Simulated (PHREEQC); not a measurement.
PHREEQC input (ion-association model, wateq4f.dat):

```
SOLUTION 1
  temp 25
  units mol/kgw
  pH 7 charge
  Cl 0.358
  S(6) 7.1e-05
  Cu(2) 0.094071
END
```

Output (species under 1e-08 mol/kgw left out):

```
Initial solution 1.

-----------------------------Solution composition------------------------------

	Elements           Molality       Moles

	Cl                3.580e-01   3.580e-01
	Cu(2)             9.407e-02   9.407e-02
	S(6)              7.100e-05   7.100e-05

----------------------------Description of solution----------------------------

                                       pH  =   0.883      Charge balance
                                       pe  =   4.000
                        Activity of water  =   0.990
                 Ionic strength (mol/kgw)  =   4.127e-01
                       Mass of water (kg)  =   1.000e+00
                 Total alkalinity (eq/kg)  =  -1.700e-01
                       Temperature (°C)  =  25.00
                  Electrical balance (eq)  =   2.211e-12
 Percent error, 100*(Cat-|An|)/(Cat+|An|)  =   0.00
                               Iterations  =  11
                                  Total H  = 1.111824e+02
                                  Total O  = 5.550650e+01

----------------------------Distribution of species----------------------------

                                               Log       Log       Log    mole V
   Species          Molality    Activity  Molality  Activity     Gamma  cm³/mol

   H+              1.700e-01   1.310e-01    -0.770    -0.883    -0.113      0.00
   H2O             5.551e+01   9.898e-01     1.744    -0.004     0.000     18.07
Cl            3.580e-01
   Cl-             3.376e-01   2.219e-01    -0.472    -0.654    -0.182     (0)
   CuCl+           1.780e-02   1.182e-02    -1.750    -1.927    -0.178     (0)
   CuCl2           1.281e-03   1.409e-03    -2.892    -2.851     0.041     (0)
   CuCl3-          1.670e-06   1.110e-06    -5.777    -5.955    -0.178     (0)
Cu(2)         9.407e-02
   Cu+2            7.498e-02   1.980e-02    -1.125    -1.703    -0.578     (0)
   CuCl+           1.780e-02   1.182e-02    -1.750    -1.927    -0.178     (0)
   CuCl2           1.281e-03   1.409e-03    -2.892    -2.851     0.041     (0)
   CuSO4           9.686e-06   1.065e-05    -5.014    -4.973     0.041     (0)
   CuCl3-          1.670e-06   1.110e-06    -5.777    -5.955    -0.178     (0)
S(6)          7.100e-05
   HSO4-           4.943e-05   3.357e-05    -4.306    -4.474    -0.168     (0)
   SO4-2           1.189e-05   2.635e-06    -4.925    -5.579    -0.654     (0)
   CuSO4           9.686e-06   1.065e-05    -5.014    -4.973     0.041     (0)

------------------------------Saturation indices-------------------------------

  Phase               SI** log IAP   log K(298 K,   1 atm)

  Antlerite       -15.47     -7.18    8.29  Cu3(OH)4SO4
  Atacamite        -8.77     -1.43    7.34  Cu2(OH)3Cl
  Brochantite     -22.46     -7.12   15.34  Cu4(OH)6SO4
  Chalcanthite     -4.66     -7.30   -2.64  CuSO4:5H2O
  Cu(OH)2          -8.59      0.05    8.64  Cu(OH)2
  CuOCuSO4        -18.76     -7.23   11.53  CuO:CuSO4
  CuSO4           -10.29     -7.28    3.01  CuSO4
  H2(g)            -9.77    -12.92   -3.15  H2
  H2O(g)           -1.51     -0.00    1.51  H2O
  Langite         -23.92     -7.13   16.79  Cu4(OH)6SO4:H2O
  Melanothallite   -6.74     -3.01    3.73  CuCl2
  O2(g)           -63.67    -66.56   -2.89  O2
  Tenorite         -7.56      0.06    7.62  CuO

**For a gas, SI = log10(fugacity). Fugacity = pressure * phi / 1 atm.
  For ideal gases, phi = 1.
```

Precipitation was switched off in this run. Complexes and solids missing from the database can't appear. Rows of some solids may be left out of the saturation table. The pe isn't typed and stays at its default of 4, so the indices of metals, sulfur and redox gases mean little.
